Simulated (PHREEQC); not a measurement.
## Acid mine or pickling water: an equilibrium model

Synthetic water in mg/kgw, 45 °C, pH 2.94, pe 11.7: Na 1640; K 225; Ca 121; Mg 152; Cl 871; S(6) as SO4 3540; F 2.74; Fe(3) 5.87; Cd 7.25; Mn(2) 3.13; Cu(2) 1.29.

Valence states are taken as typed.

Equilibrium calculation in PHREEQC: ion-association model, wateq4f.dat.

Problem. Give the saturation index SI = log(IAP/K) of Chalcanthite (CuSO4:5H2O), Fluorite (CaF2), Gypsum (CaSO4:2H2O), Mirabilite (Na2SO4:10H2O), Hematite (Fe2O3), before anything precipitates. Which could form?

Solution. Chalcanthite -4.86; Fluorite -2.11; Gypsum -0.65; Mirabilite -4.38; Hematite +9.69. Supersaturated: Hematite. (pH 2.94.)

Away from 25 °C the constants follow the database's enthalpies or fits; those with neither stay at their 25 °C values. Fluoro complexes past AlF4- and FeF3 are missing from the database.
